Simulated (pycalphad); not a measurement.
All values are pycalphad results on the COST 507 light-alloy database (1999) (1 atm), not direct measurements. The data set is of 1999 and partly superseded. Diffusion is slow at the low end, where real alloys seldom reach equilibrium.

Molar enthalpy of Zr-76.9Si (at.%) in equilibrium (SER reference):

```tsv
T (°C)	H (kJ/mol)	phases
2527	81.20	LIQUID
2427	78.13	LIQUID
2327	75.07	LIQUID
2227	72.00	LIQUID
2127	68.94	LIQUID
2027	65.87	LIQUID
1927	62.81	LIQUID
1877	61.28	LIQUID
1827	59.74	LIQUID
1727	50.31	LIQUID + SIZR
1627	33.55	LIQUID + SI2ZR
1527	23.80	SI2ZR + LIQUID
1427	17.62	SI2ZR + LIQUID
1327	-5.52	SI2ZR + DIAMOND_A4
1277	-6.97	SI2ZR + DIAMOND_A4
1227	-8.41	SI2ZR + DIAMOND_A4
1127	-11.24	SI2ZR + DIAMOND_A4
1027	-14.03	SI2ZR + DIAMOND_A4
927	-16.77	SI2ZR + DIAMOND_A4
827	-19.46	SI2ZR + DIAMOND_A4
727	-22.10	SI2ZR + DIAMOND_A4
627	-24.69	SI2ZR + DIAMOND_A4
527	-27.23	SI2ZR + DIAMOND_A4
427	-29.72	SI2ZR + DIAMOND_A4
327	-32.14	SI2ZR + DIAMOND_A4
227	-34.50	SI2ZR + DIAMOND_A4
```

Cooling from 1827 °C to 1327 °C, across the freezing range, releases 65.3 kJ/mol, or 1530 J/g. The slope is 31 J/(mol K) in the liquid and 29 J/(mol K) just below the solidus, where it includes any heat of precipitation. Liquidus 1825 °C, solidus 1361 °C. Changes were sought between steps of 50 K, so a narrower field can be missed.

Database names, with the compositions (at.%) that they take in these runs: SIZR: Zr 50 Si 50; SI2ZR: Si 67 Zr 33. DIAMOND_A4 is diamond (Si).
